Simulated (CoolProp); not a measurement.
The fluid at 293.15 K and 7.87 MPa is throttled through a valve to 2.49 MPa with no heat exchange. The same conditions are run with several fluids, on thermodynamics alone (safety and materials aside).

The numbers come from the reference Helmholtz-energy equation of state of each fluid (hydrogen chloride: Thol 2018; R404A: Lemmon 2003; dimethyl ether: Wu 2011; chloromethane (R40): Thol 2014; diethyl ether: Thol 2014) in CoolProp. Blends and air are pseudo-pure fits.

Question: Rank hydrogen chloride, R404A, dimethyl ether, chloromethane (R40), diethyl ether by temperature change (K), highest first.

Answer: diethyl ether (+1.8), chloromethane (R40) (+1.4), dimethyl ether (+1.2), R404A (-0.2), hydrogen chloride (-21.5)

```
fluid                                     final phase  final density (kg/m³)
-------------------  --------------------------------  ---------------------
hydrogen chloride    two-phase, vapour fraction 0.134                    291
R404A                                          liquid                   1080
dimethyl ether                                 liquid                    671
chloromethane (R40)                            liquid                    923
diethyl ether                                  liquid                    715
```
